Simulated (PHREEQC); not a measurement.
PHREEQC input (ion-association model, phreeqc.dat):

```
SOLUTION 1
  temp 15
  units mol/kgw
  pH 7 charge
  Cl 0.4628
  Cu(2) 0.23
  Na 0.0028
END
```

Output (species under 1e-10 mol/kgw left out):

```
Initial solution 1.

-----------------------------Solution composition------------------------------

	Elements           Molality       Moles

	Cl                4.628e-01   4.628e-01
	Cu(2)             2.300e-01   2.300e-01
	Na                2.800e-03   2.800e-03

----------------------------Description of solution----------------------------

                                       pH  =   4.235      Charge balance
                                       pe  =   4.000
    Specific Conductance (µS/cm,  15°C)  = 25713
                        Density (g/cm³)  =   1.02705
                               Volume (L)  =   1.00394
                        Activity of water  =   0.989
                 Ionic strength (mol/kgw)  =   6.211e-01
                       Mass of water (kg)  =   1.000e+00
                 Total alkalinity (eq/kg)  =   3.391e-14
                       Temperature (°C)  =  15.00
                  Electrical balance (eq)  =   2.392e-13
 Percent error, 100*(Cat-|An|)/(Cat+|An|)  =   0.00
                               Iterations  =   9
                                  Total H  = 1.110126e+02
                                  Total O  = 5.550629e+01

----------------------------Distribution of species----------------------------

                                               Log       Log       Log    mole V
   Species          Molality    Activity  Molality  Activity     Gamma  cm³/mol

   H+              7.666e-05   5.827e-05    -4.115    -4.235    -0.119      0.00
   OH-             1.242e-10   7.698e-11    -9.906   -10.114    -0.208     -3.30
   H2O             5.551e+01   9.888e-01     1.744    -0.005     0.000     18.03
Cl            4.628e-01
   Cl-             4.258e-01   2.725e-01    -0.371    -0.565    -0.194     18.33
   CuCl+           3.232e-02   2.064e-02    -1.490    -1.685    -0.195      4.67
   CuCl2           2.342e-03   2.702e-03    -2.630    -2.568     0.062     17.53
   CuCl3-          3.405e-06   2.175e-06    -5.468    -5.663    -0.195     (0)
   CuCl4-2         1.148e-08   2.338e-09    -7.940    -8.631    -0.691     (0)
Cu(2)         2.300e-01
   Cu+2            1.953e-01   4.671e-02    -0.709    -1.331    -0.621    -25.40
   CuCl+           3.232e-02   2.064e-02    -1.490    -1.685    -0.195      4.67
   CuCl2           2.342e-03   2.702e-03    -2.630    -2.568     0.062     17.53
   Cu2(OH)2+2      3.188e-05   9.840e-06    -4.496    -5.007    -0.511     (0)
   CuOH+           1.241e-05   7.926e-06    -4.906    -5.101    -0.195     (0)
   CuCl3-          3.405e-06   2.175e-06    -5.468    -5.663    -0.195     (0)
   Cu(OH)2         2.436e-07   2.810e-07    -6.613    -6.551     0.062     (0)
   CuCl4-2         1.148e-08   2.338e-09    -7.940    -8.631    -0.691     (0)
Na            2.800e-03
   Na+             2.800e-03   2.020e-03    -2.553    -2.695    -0.142     -1.07

------------------------------Saturation indices-------------------------------

  Phase               SI** log IAP   log K(288 K,   1 atm)

  H2(g)           -16.50    -19.57   -3.07  H2
  H2O(g)           -1.77     -0.00    1.77  H2O
  Halite           -4.82     -3.26    1.56  NaCl
  O2(g)           -53.77    -56.58   -2.81  O2

**For a gas, SI = log10(fugacity). Fugacity = pressure * phi / 1 atm.
  For ideal gases, phi = 1.
```

This is a speciation only: nothing precipitates in the calculation. Rows of some solids may be left out of the saturation table. The pe isn't typed and stays at its default of 4, so the indices of metals, sulfur and redox gases mean little. The printed conductance leaves out ions that have no diffusion coefficient in the database. Solids whose constants lack an enthalpy keep their 25 °C log K in the table.
